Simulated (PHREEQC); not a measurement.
Part of a PHREEQC output (ion-association model, wateq4f.dat) (species under 1e-09 mol/kgw left out):

```
Initial solution 1.

-----------------------------Solution composition------------------------------

	Elements           Molality       Moles

	Cl                4.800e-03   4.800e-03
	Cs                1.660e-01   1.660e-01
	F                 1.100e-01   1.100e-01
	N(-3)             4.800e-03   4.800e-03
	S(6)              8.300e-02   8.300e-02
	Tma               1.100e-01   1.100e-01

----------------------------Description of solution----------------------------

                                       pH  =   7.042      Charge balance
                                       pe  =   4.000
                        Activity of water  =   0.992
                 Ionic strength (mol/kgw)  =   3.618e-01
                       Mass of water (kg)  =   1.000e+00
                 Total alkalinity (eq/kg)  =   5.645e-14
                       Temperature (°C)  =  20.00
                  Electrical balance (eq)  =   7.468e-12
 Percent error, 100*(Cat-|An|)/(Cat+|An|)  =   0.00
                               Iterations  =   4
                                  Total H  = 1.110316e+02
                                  Total O  = 5.583822e+01

----------------------------Distribution of species----------------------------

                                               Log       Log       Log    mole V
   Species          Molality    Activity  Molality  Activity     Gamma  cm³/mol

   H+              1.168e-07   9.073e-08    -6.933    -7.042    -0.110      0.00
   OH-             1.123e-07   7.422e-08    -6.949    -7.129    -0.180     (0)
   H2O             5.551e+01   9.919e-01     1.744    -0.004     0.000     18.05
Cl            4.800e-03
   Cl-             4.800e-03   3.211e-03    -2.319    -2.493    -0.175     (0)
Cs            1.660e-01
   Cs+             1.660e-01   1.216e-01    -0.780    -0.915    -0.135     (0)
F             1.100e-01
   F-              1.100e-01   7.266e-02    -0.959    -1.139    -0.180     (0)
   HF              8.322e-06   9.045e-06    -5.080    -5.044     0.036     (0)
   HF2-            3.660e-06   2.418e-06    -5.436    -5.617    -0.180     (0)
N(-3)         4.800e-03
   NH4+            3.800e-03   2.785e-03    -2.420    -2.555    -0.135     (0)
   NH4SO4-         9.875e-04   6.939e-04    -3.005    -3.159    -0.153     (0)
   NH3             1.221e-05   1.221e-05    -4.913    -4.913     0.000     (0)
S(6)          8.300e-02
   SO4-2           8.201e-02   1.934e-02    -1.086    -1.713    -0.627     (0)
   NH4SO4-         9.875e-04   6.939e-04    -3.005    -3.159    -0.153     (0)
   HSO4-           2.223e-07   1.533e-07    -6.653    -6.814    -0.161     (0)
Tma           1.100e-01
   Tma+            1.100e-01   7.435e-02    -0.959    -1.129    -0.170     (0)

------------------------------Saturation indices-------------------------------

  Phase               SI** log IAP   log K(293 K,   1 atm)

  H2(g)           -22.08    -25.21   -3.13  H2
  H2O(g)           -1.65     -0.00    1.64  H2O
  NH3(g)           -6.79     -4.91    1.87  NH3
  O2(g)           -40.75    -43.60   -2.85  O2

**For a gas, SI = log10(fugacity). Fugacity = pressure * phi / 1 atm.
  For ideal gases, phi = 1.
```

**Question.** What share of the S does its main species hold, and what mean charge does dissolved S carry?

**Answer.** SO4-2 holds 99 % of the S; over all its species the charge per S is -1.99.

No solid was allowed to form. (CH3)4N+ isn't in the database: it is added as a free cation with an ion size of 4 Å. Rows of some solids may be left out of the saturation table. The pe isn't typed and stays at its default of 4, so the indices of metals, sulfur and redox gases mean little.
